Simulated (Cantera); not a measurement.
An isothermal, constant-pressure homogeneous reactor starts with 69.3 % CH4, 27.7 % CO2, 2.98 % N2, at 1673 K and 9.50 bar.

Cantera simulation using GRI-Mech 3.0 (53 species, 325 reactions); the numbers are that mechanism's predictions, not measurements. GRI-Mech 3.0 stops at C3 and has no aromatics, soot or wall deposition, so with more carbon than oxygen in the feed, carbon stays in small species such as C2H2 where larger ones or solid carbon would form.

Predict: x(CH4) at 100 s; x(CO2) at 100 s; x(H) at 100 s; x(CH2) at 100 s; x(CO) at 100 s.

x(CH4) at 100 s: 0.114 (gas-phase equilibrium 0.111)
x(CO2) at 100 s: 3.80e-6 (gas-phase equilibrium 4.01e-6)
x(H) at 100 s: 2.60e-5 (gas-phase equilibrium 2.61e-5)
x(CH2) at 100 s: 6.57e-9 (gas-phase equilibrium 6.33e-9)
x(CO) at 100 s: 0.317 (gas-phase equilibrium 0.316)
